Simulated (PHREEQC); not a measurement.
PHREEQC input (ion-association model, phreeqc.dat):

```
SOLUTION 1
  temp 35
  units mmol/kgw
  pH 2.54
  pe 12
  Na 11
  K 0.718
  Ca 1.45
  Mg 0.125
  Cl 0.764
  S(6) 9.91
  Cu(2) 0.0792
  Si 0.341
  Mn(2) 0.00459
END
```

Output:

```
Initial solution 1.

-----------------------------Solution composition------------------------------

	Elements           Molality       Moles

	Ca                1.450e-03   1.450e-03
	Cl                7.640e-04   7.640e-04
	Cu(2)             7.920e-05   7.920e-05
	K                 7.180e-04   7.180e-04
	Mg                1.250e-04   1.250e-04
	Mn(2)             4.590e-06   4.590e-06
	Na                1.100e-02   1.100e-02
	S(6)              9.910e-03   9.910e-03
	Si                3.410e-04   3.410e-04

----------------------------Description of solution----------------------------

                                       pH  =   2.540
                                       pe  =  12.000
    Specific Conductance (µS/cm,  35°C)  = 3424
                        Density (g/cm³)  =   0.99518
                               Volume (L)  =   1.00621
                        Activity of water  =   1.000
                 Ionic strength (mol/kgw)  =   2.595e-02
                       Mass of water (kg)  =   1.000e+00
                 Total alkalinity (eq/kg)  =  -4.964e-03
                       Temperature (°C)  =  35.00
                  Electrical balance (eq)  =  -5.840e-04
 Percent error, 100*(Cat-|An|)/(Cat+|An|)  =  -1.68
                               Iterations  =   4
                                  Total H  = 1.110188e+02
                                  Total O  = 5.554722e+01

----------------------------Distribution of species----------------------------

                                               Log       Log       Log    mole V
   Species          Molality    Activity  Molality  Activity     Gamma  cm³/mol

   H+              3.285e-03   2.884e-03    -2.483    -2.540    -0.057      0.00
   OH-             8.525e-12   7.247e-12   -11.069   -11.140    -0.071     -3.68
   H2O             5.551e+01   9.995e-01     1.744    -0.000     0.000     18.12
Ca            1.450e-03
   Ca+2            1.011e-03   5.555e-04    -2.995    -3.255    -0.260    -17.69
   CaSO4           4.281e-04   4.307e-04    -3.368    -3.366     0.003      7.83
   CaHSO4+         1.114e-05   9.525e-06    -4.953    -5.021    -0.068     (0)
   CaOH+           3.736e-14   3.195e-14   -13.428   -13.496    -0.068     (0)
Cl            7.640e-04
   Cl-             7.639e-04   6.507e-04    -3.117    -3.187    -0.070     18.39
   CuCl+           9.756e-08   8.324e-08    -7.011    -7.080    -0.069     -1.48
   MnCl+           5.329e-09   4.577e-09    -8.273    -8.339    -0.066     -1.00
   CuCl2           3.210e-11   3.229e-11   -10.493   -10.491     0.003     41.14
   MnCl2           1.292e-12   1.300e-12   -11.889   -11.886     0.003     75.17
   MnCl3-          2.713e-16   2.330e-16   -15.567   -15.633    -0.066     43.13
   CuCl3-          1.037e-16   8.850e-17   -15.984   -16.053    -0.069     (0)
   CuCl4-2         6.636e-22   3.611e-22   -21.178   -21.442    -0.264     (0)
Cu(2)         7.920e-05
   Cu+2            5.306e-05   2.959e-05    -4.275    -4.529    -0.254    -26.36
   CuSO4           2.604e-05   2.619e-05    -4.584    -4.582     0.003     14.18
   CuCl+           9.756e-08   8.324e-08    -7.011    -7.080    -0.069     -1.48
   CuOH+           1.202e-10   1.026e-10    -9.920    -9.989    -0.069     (0)
   CuCl2           3.210e-11   3.229e-11   -10.493   -10.491     0.003     41.14
   Cu(OH)2         7.382e-14   7.427e-14   -13.132   -13.129     0.003     (0)
   Cu2(OH)2+2      2.250e-14   1.203e-14   -13.648   -13.920    -0.272     (0)
   CuCl3-          1.037e-16   8.850e-17   -15.984   -16.053    -0.069     (0)
   CuCl4-2         6.636e-22   3.611e-22   -21.178   -21.442    -0.264     (0)
   Cu(OH)3-        1.814e-24   1.551e-24   -23.741   -23.809    -0.068     (0)
   Cu(OH)4-2       2.006e-34   1.072e-34   -33.698   -33.970    -0.272     (0)
H(0)          1.063e-32
   H2              5.316e-33   5.348e-33   -32.274   -32.272     0.003     28.60
K             7.180e-04
   K+              6.948e-04   5.912e-04    -3.158    -3.228    -0.070      9.40
   KSO4-           2.316e-05   1.994e-05    -4.635    -4.700    -0.065     34.41
Mg            1.250e-04
   Mg+2            7.458e-05   4.159e-05    -4.127    -4.381    -0.254    -21.79
   MgSO4           5.042e-05   5.072e-05    -4.297    -4.295     0.003      6.17
   MgOH+           1.447e-13   1.254e-13   -12.840   -12.902    -0.062     (0)
Mn(2)         4.590e-06
   Mn+2            3.096e-06   1.727e-06    -5.509    -5.763    -0.254    -19.13
   MnSO4           1.489e-06   1.497e-06    -5.827    -5.825     0.003     18.68
   MnCl+           5.329e-09   4.577e-09    -8.273    -8.339    -0.066     -1.00
   MnCl2           1.292e-12   1.300e-12   -11.889   -11.886     0.003     75.17
   MnOH+           3.941e-14   3.385e-14   -13.404   -13.470    -0.066     (0)
   MnCl3-          2.713e-16   2.330e-16   -15.567   -15.633    -0.066     43.13
   Mn(OH)3-        1.326e-33   1.139e-33   -32.877   -32.943    -0.066     (0)
Na            1.100e-02
   Na+             1.077e-02   9.237e-03    -1.968    -2.034    -0.067     -0.84
   NaSO4-          2.318e-04   1.996e-04    -3.635    -3.700    -0.065     14.49
   NaOH            6.655e-24   6.694e-24   -23.177   -23.174     0.003     (0)
O(0)          3.839e-25
   O2              1.920e-25   1.931e-25   -24.717   -24.714     0.003     31.10
S(6)          9.910e-03
   SO4-2           7.470e-03   4.055e-03    -2.127    -2.392    -0.265     16.02
   HSO4-           1.668e-03   1.426e-03    -2.778    -2.846    -0.068     40.95
   CaSO4           4.281e-04   4.307e-04    -3.368    -3.366     0.003      7.83
   NaSO4-          2.318e-04   1.996e-04    -3.635    -3.700    -0.065     14.49
   MgSO4           5.042e-05   5.072e-05    -4.297    -4.295     0.003      6.17
   CuSO4           2.604e-05   2.619e-05    -4.584    -4.582     0.003     14.18
   KSO4-           2.316e-05   1.994e-05    -4.635    -4.700    -0.065     34.41
   CaHSO4+         1.114e-05   9.525e-06    -4.953    -5.021    -0.068     (0)
   MnSO4           1.489e-06   1.497e-06    -5.827    -5.825     0.003     18.68
Si            3.410e-04
   H4SiO4          3.410e-04   3.430e-04    -3.467    -3.465     0.003     51.34
   H3SiO4-         2.849e-11   2.431e-11   -10.545   -10.614    -0.069     28.26
   H2SiO4-2        1.926e-21   1.059e-21   -20.715   -20.975    -0.260     (0)

------------------------------Saturation indices-------------------------------

  Phase               SI** log IAP   log K(308 K,   1 atm)

  Chalcedony       -0.03     -3.46   -3.44  SiO2
  Chrysotile      -35.83     -4.83   31.00  Mg3Si2O5(OH)4
  Gypsum           -1.06     -5.65   -4.59  CaSO4:2H2O
  H2(g)           -29.15    -32.27   -3.12  H2
  H2O(g)           -1.26     -0.00    1.26  H2O
  Halite           -6.80     -5.22    1.58  NaCl
  Hausmannite     -31.61     27.03   58.64  Mn3O4
  Manganite       -11.48     13.86   25.34  MnOOH
  O2(g)           -21.76    -24.71   -2.96  O2
  Pyrochroite     -15.88     -0.68   15.20  Mn(OH)2
  Pyrolusite      -11.43     28.40   39.83  MnO2:H2O
  Quartz            0.37     -3.46   -3.84  SiO2
  Sepiolite       -24.50     -9.00   15.51  Mg2Si3O7.5OH:3H2O
  Sepiolite(d)    -27.66     -9.00   18.66  Mg2Si3O7.5OH:3H2O
  SiO2(a)          -0.83     -3.46   -2.63  SiO2
  Sylvite          -7.36     -6.41    0.95  KCl
  Talc            -32.06    -11.76   20.30  Mg3Si4O10(OH)2

**For a gas, SI = log10(fugacity). Fugacity = pressure * phi / 1 atm.
  For ideal gases, phi = 1.
```

This is a speciation only: nothing precipitates in the calculation. Examples of supersaturated solids here: Quartz (slow to form). Others may be too. Complexes and solids missing from the database can't appear. Rows of some solids may be left out of the saturation table. Solids whose constants lack an enthalpy keep their 25 °C log K in the table.
